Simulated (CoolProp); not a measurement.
The fluid at 293.15 K and 6.66 MPa flows at 6.8 m/s in a round tube of 10 mm bore and 45 µm roughness, fully developed (64/Re and Nu = 3.66 if laminar; Colebrook and Gnielinski if turbulent). The same conditions are run with several fluids, on thermodynamics alone (safety and materials aside).

The numbers come from the reference Helmholtz-energy equation of state of each fluid (R11: Jacobsen 1992; ethane: Bücker 2006; n-heptane: Span 2003; R1234ze(E): Thol 2016; n-nonane: Lemmon 2006) in CoolProp.

```json
[
 {"fluid": "R11", "Reynolds number": "(withheld)", "Darcy friction factor": "0.0299", "pressure drop (Pa/m)": "104000", "heat-transfer coefficient (W/(m² K))": "(withheld)", "mass flow (kg/h)": "2890"},
 {"fluid": "ethane", "Reynolds number": "501000", "Darcy friction factor": "(withheld)", "pressure drop (Pa/m)": "25700", "heat-transfer coefficient (W/(m² K))": "22600", "mass flow (kg/h)": "722"},
 {"fluid": "n-heptane", "Reynolds number": "(withheld)", "Darcy friction factor": "(withheld)", "pressure drop (Pa/m)": "48400", "heat-transfer coefficient (W/(m² K))": "11900", "mass flow (kg/h)": "1330"},
 {"fluid": "R1234ze(E)", "Reynolds number": "366000", "Darcy friction factor": "0.0297", "pressure drop (Pa/m)": "82800", "heat-transfer coefficient (W/(m² K))": "19400", "mass flow (kg/h)": "(withheld)"},
 {"fluid": "n-nonane", "Reynolds number": "65600", "Darcy friction factor": "0.0309", "pressure drop (Pa/m)": "51700", "heat-transfer coefficient (W/(m² K))": "(withheld)", "mass flow (kg/h)": "1390"}
]
```

### Question
What belongs in the gaps?

### Answer

- R11, Reynolds number: 210000
- R11, heat-transfer coefficient (W/(m² K)): 13800
- ethane, Darcy friction factor: 0.0296
- n-heptane, Reynolds number: 106000
- n-heptane, Darcy friction factor: 0.0304
- R1234ze(E), mass flow (kg/h): 2320
- n-nonane, heat-transfer coefficient (W/(m² K)): 9150

Transport values come from each fluid's own correlations; those of R11, R1234ze(E) are estimates that may be off by 10 % or more.
